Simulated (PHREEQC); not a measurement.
Part of a PHREEQC output (ion-association model, phreeqc.dat) (species under 1e-09 mol/kgw left out):

```
Initial solution 1.

-----------------------------Solution composition------------------------------

	Elements           Molality       Moles

	Al                3.700e-05   3.700e-05
	C(4)              9.300e-04   9.300e-04
	K                 1.860e-03   1.860e-03
	Na                3.604e-02   3.604e-02

----------------------------Description of solution----------------------------

                                       pH  =  12.641      Charge balance
                                       pe  =   4.000
    Specific Conductance (µS/cm,  20°C)  = 7183
                        Density (g/cm³)  =   0.99996
                               Volume (L)  =   1.00161
                        Activity of water  =   0.999
                 Ionic strength (mol/kgw)  =   3.844e-02
                       Mass of water (kg)  =   1.000e+00
                 Total alkalinity (eq/kg)  =   3.801e-02
                       Total CO2 (mol/kg)  =   9.300e-04
                       Temperature (°C)  =  20.00
                  Electrical balance (eq)  =  -5.117e-12
 Percent error, 100*(Cat-|An|)/(Cat+|An|)  =  -0.00
                               Iterations  =  13
                                  Total H  = 1.110486e+02
                                  Total O  = 5.554516e+01

----------------------------Distribution of species----------------------------

                                               Log       Log       Log    mole V
   Species          Molality    Activity  Molality  Activity     Gamma  cm³/mol

   OH-             3.600e-02   2.988e-02    -1.444    -1.525    -0.081     -4.14
   H2O             5.551e+01   9.987e-01     1.744    -0.001     0.000     18.05
Al            3.700e-05
   Al(OH)4-        3.700e-05   3.099e-05    -4.432    -4.509    -0.077     (0)
C(4)          9.300e-04
   CO3-2           7.343e-04   3.728e-04    -3.134    -3.429    -0.294     -5.12
   NaCO3-          1.932e-04   1.618e-04    -3.714    -3.791    -0.077     -1.22
   HCO3-           2.399e-06   2.025e-06    -5.620    -5.694    -0.074     24.52
   NaHCO3          3.501e-08   3.532e-08    -7.456    -7.452     0.004      1.80
K             1.860e-03
   K+              1.860e-03   1.546e-03    -2.730    -2.811    -0.080      8.97
Na            3.604e-02
   Na+             3.584e-02   3.013e-02    -1.446    -1.521    -0.075     -1.53
   NaCO3-          1.932e-04   1.618e-04    -3.714    -3.791    -0.077     -1.22
   NaHCO3          3.501e-08   3.532e-08    -7.456    -7.452     0.004      1.80

------------------------------Saturation indices-------------------------------

  Phase               SI** log IAP   log K(293 K,   1 atm)

  Al(OH)3(a)       -5.09      6.05   11.13  Al(OH)3
  CO2(g)          -10.54    -11.95   -1.41  CO2
  Gibbsite         -2.35      6.05    8.40  Al(OH)3
  H2(g)           -33.32    -36.41   -3.09  H2
  H2O(g)           -1.63     -0.00    1.63  H2O
  O2(g)           -18.35    -21.20   -2.85  O2

**For a gas, SI = log10(fugacity). Fugacity = pressure * phi / 1 atm.
  For ideal gases, phi = 1.
```

Task: What share of the C does its main species hold, and what mean charge does dissolved C carry?

Result: CO3-2 holds 79 % of the C; over all its species the charge per C is -1.79.

No solid was allowed to form. Complexes and solids missing from the database can't appear. Rows of some solids may be left out of the saturation table. The pe isn't typed and stays at its default of 4, so the indices of metals, sulfur and redox gases mean little.
